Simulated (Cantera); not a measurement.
Input (Python, Cantera) and output of one run.

```python
import numpy as np
import cantera as ct

gas_names = """
    C CF CF2 CF3 CF4 C2 C2F2 C2F4 C3 C4 C5 F F2
""".split()
cond_names = """
    C(gr)
""".split()


def load(file, names, dense=False):
    # The tables refer to 1 bar. Condensed volumes are neglected.
    table = {s.name: s for s in ct.Species.list_from_file(file)}
    out = []
    for n in names:
        d = dict(table[n].input_data)
        d["thermo"] = dict(d["thermo"], **{"reference-pressure": 1e5})
        if dense:
            d["equation-of-state"] = {"model": "constant-volume", "density": "1e6 g/cm^3"}
        out.append(ct.Species.from_dict(d))
    return out


gas = ct.Solution(thermo="ideal-gas", species=load("nasa_gas.yaml", gas_names))
cond = {s.name: ct.Solution(thermo="fixed-stoichiometry", species=[s], name=s.name)
        for s in load("nasa_condensed.yaml", cond_names, dense=True)}
atoms = {
    'CF4': {'C': 1, 'F': 4},
    'F2': {'F': 2},
}
top_T = {'C(gr)': 4500}  # K; cautious upper limits of use, not melting points


def equilibrate(T, P, feed):
    n = {}
    for name, mol in feed.items():
        for a, k in atoms[name].items():
            n[a] = n.get(a, 0.0) + k * mol
    gas.TPX = T, P, n
    mass = sum(n.values()) * gas.mean_molecular_weight
    gas.equilibrate("TP")
    valid = [c for c in cond.values() if c.min_temp <= T <= top_T.get(c.name, c.max_temp)]
    mix = ct.Mixture([(gas, mass / gas.mean_molecular_weight)] + [(c, 0.0) for c in valid])
    mix.T, mix.P = T, P
    mix.equilibrate("TP", solver="vcs", rtol=1e-11, max_steps=5000)
    return mix


results = []
feed = {'CF4': 1, 'F2': 0.011}  # mol
T = 1375  # K
P = 100000  # Pa
mix = equilibrate(T, P, feed)
results.append((T, P, feed, dict(zip(mix.species_names, mix.species_moles))))
print(gas.report(threshold=1e-05))
for i in range(1, mix.n_phases):
    print(f"{mix.phase(i).name:16s} {mix.phase_moles(i):12.5e} mol")
```

It prints:

```
       temperature   1375 K
          pressure   1e+05 Pa
           density   0.75694 kg/m^3
  mean mol. weight   86.537 kg/kmol
   phase of matter   gas

                          1 kg             1 kmol
                     ---------------   ---------------
          enthalpy       -9.4166e+06       -8.1488e+08  J
   internal energy       -9.5487e+06       -8.2631e+08  J
           entropy              4504        3.8976e+05  J/K
    Gibbs function        -1.561e+07       -1.3508e+09  J
 heat capacity c_p            1164.7        1.0079e+05  J/K
 heat capacity c_v            1068.6             92471  J/K

                      mass frac. Y      mole frac. X     chem. pot. / RT
                     ---------------   ---------------   ---------------
               CF4           0.99527           0.97867           -120.33
                 F          0.004638          0.021126           -17.984
                F2        8.8927e-05        0.00020253           -35.969
     [  +10 minor]        4.3495e-11        5.4544e-11

C(gr)             0.00000e+00 mol
```

Method: chemical equilibrium by Gibbs-energy minimisation in Cantera with the NASA 1993 tables (ideal gas, pure condensed phases). Gases not in the tables: C2F6 and larger saturated fluorocarbons.
